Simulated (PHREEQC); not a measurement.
Predominance of Ag at 25 °C: total Ag 2e-05 mol/kgw, S(6) 0.0094, Cl 0.097, in an inert sodium salt; pH is set by adding NaOH or an inert acid, and the ionic strength runs from 0.33 to 0.49 mol/kgw over the map. No CO2 enters from the air. The second axis is pe, inside the stability field of water, with full redox equilibrium. The run lets Cerargyrite, Ag2O, Ag2SO4, Acanthite, AgMetal precipitate or redissolve, and no other solid.  Each point names the form that holds most of the Ag.

All values are PHREEQC results (ion-association model, wateq4f.dat), not measurements.

Which form predominates at each of these points? (1) pH 1, pe 0 (Eh 0.00 V); (2) pH 4, pe -2 (Eh -0.12 V); (3) pH 9, pe 7 (Eh 0.41 V); (4) pH 11, pe -2 (Eh -0.12 V); (5) pH 6, pe 6 (Eh 0.35 V).

(1) Acanthite (solid); (2) Acanthite (solid); (3) Cerargyrite (solid); (4) AgMetal (solid); (5) Cerargyrite (solid).

Phases and species missing from the database can't appear, and slow reactions may keep a real system off this map.  Bromine and chlorine redox is not in the database.
